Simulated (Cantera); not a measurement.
Input: 1 mol CuO, 3.8 mol CO, 5.9 mol N2, 0.43 mol C, held at 1975 K and 1.00 bar.

These are equilibrium values from Cantera (NASA tables, ideal gas, pure condensed phases), not measurements of a reactor. Candidate condensed phases: C, Cu, CuO, Cu2O; 27 gas species. Rates play no part.

Base state: N2 0.580, CO 0.360, CO2 0.0561, Cu 0.00340, Cu2 1.29e-5 (mole fractions); condensed: Cu(l).

Task: What changes in the equilibrium state with this change: temperature from 1975 K to 950 K?

Result: 
| species | before | after |
|---|---|---|
| N2 | 0.580 | 0.616 |
| CO | 0.360 | 0.266 |
| CO2 | 0.0561 | 0.118 |
| Cu | 0.00340 | <1e-9 |
| Cu2 | 1.29e-5 | <1e-9 |
| Cu(l), mol | 0.965 | 0 |
| C(graphite), mol | 0 | 0.559 |
| Cu(s), mol | 0 | 1.00 |
